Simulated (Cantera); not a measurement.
# Counterflow diffusion flame

A counterflow diffusion flame at 2.40 bar, nozzles 20 mm apart: fuel side C2H4 = 1 (molar parts) at 400 K, oxidiser side O2 : N2 = 0.23 : 0.77 (molar parts) at 498 K, fuel mass flux 1.2 times the oxidiser's; mixture-averaged transport, no radiation.

Detailed kinetics in Cantera: GRI-Mech 3.0 (53 species, 325 reactions). GRI-Mech 3.0 was tuned for natural gas; its chemistry of ethylene as a main component is partial and can be far from experiment. GRI-Mech 3.0 has no aromatics or soot, which form on the fuel side of real flames. The maximum strain rate includes the flame's own expansion and is several times the mean.

```
oxidiser flux (kg/m²/s)  max strain (1/s)  mean strain (1/s)  T max (K)  peak x OH  peak x H  peak x NO  peak x CO  peak x C2H2
-----------------------  ----------------  -----------------  ---------  ---------  --------  ---------  ---------  -----------
0.6                                   229               35.7       2426    0.00986   0.00381   0.000767      0.118       0.0920
0.81                                  304               48.2       2408     0.0100   0.00402   0.000707      0.115       0.0917
1.1                                   406               65.4       2389     0.0102   0.00423   0.000657      0.113       0.0912
1.5                                   544               89.2       2372     0.0103   0.00448   0.000616      0.110       0.0905
2                                     715                119       2358     0.0104   0.00473   0.000583      0.108       0.0899
2.6                                   917                155       2347     0.0105   0.00498   0.000556      0.107       0.0893
3.5                                  1210                208       2333     0.0106   0.00527   0.000525      0.105       0.0889
4.7                                  1600                279       2316     0.0106   0.00555   0.000491      0.104       0.0881
6.4                                  2150                381       2296     0.0105   0.00583   0.000451      0.103       0.0869
8.5                                  2800                505       2277     0.0104   0.00608   0.000411      0.101       0.0856
```
x: mole fraction; the columns are a selection and need not sum to one.
